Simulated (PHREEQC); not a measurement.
Part of a PHREEQC output (Pitzer model, pitzer.dat) (species under 1e-09 mol/kgw left out):

```
Initial solution 1.

-----------------------------Solution composition------------------------------

	Elements           Molality       Moles

	Na                4.400e-01   4.400e-01
	S(6)              7.900e-01   7.900e-01

----------------------------Description of solution----------------------------

                                       pH  =   0.337      Charge balance
                                       pe  =   4.000
    Specific Conductance (µS/cm,  25°C)  = 162185
                        Density (g/cm³)  =   1.05458
                               Volume (L)  =   1.03089
                        Activity of water  =   0.972
                 Ionic strength (mol/kgw)  =   1.212e+00
                       Mass of water (kg)  =   1.000e+00
                 Total alkalinity (eq/kg)  =  -1.140e+00
                       Temperature (°C)  =  25.00
                  Electrical balance (eq)  =  -2.247e-09
 Percent error, 100*(Cat-|An|)/(Cat+|An|)  =  -0.00
                               Iterations  =  21
                         Gamma iterations  =   5
                      Osmotic coefficient  =   0.89145
                         Density of water  =   0.99704
                                  Total H  = 1.121524e+02
                                  Total O  = 5.866622e+01

----------------------------Distribution of species----------------------------

                                                    MacInnes  MacInnes
                                MacInnes       Log       Log       Log    mole V
   Species          Molality    Activity  Molality  Activity     Gamma  cm³/mol

   H+              5.610e-01   4.603e-01    -0.251    -0.337    -0.086      0.00
   H2O             5.551e+01   9.716e-01     1.744    -0.012     0.000     18.07
Na            4.400e-01
   Na+             4.400e-01   3.176e-01    -0.357    -0.498    -0.142     -0.20
S(6)          7.900e-01
   HSO4-           5.790e-01   3.800e-01    -0.237    -0.420    -0.183     41.18
   SO4-2           2.110e-01   8.667e-03    -0.676    -2.062    -1.386     19.75

------------------------------Saturation indices-------------------------------

  Phase               SI** log IAP   log K(298 K,   1 atm)

  H2O(g)           -1.52     -0.01    1.50  H2O
  Mirabilite       -1.94     -3.18   -1.24  Na2SO4:10H2O
  Thenardite       -2.76     -3.06   -0.30  Na2SO4

**For a gas, SI = log10(fugacity). Fugacity = pressure * phi / 1 atm.
  For ideal gases, phi = 1.
```

What share of the S does its main species hold, and what mean charge does dissolved S carry?

HSO4- holds 73 % of the S; over all its species the charge per S is -1.27.

No solid was allowed to form. In brines, pH and single-ion activities rest on the MacInnes convention. Rows of some solids may be left out of the saturation table. The pe isn't typed and stays at its default of 4, so the indices of metals, sulfur and redox gases mean little.
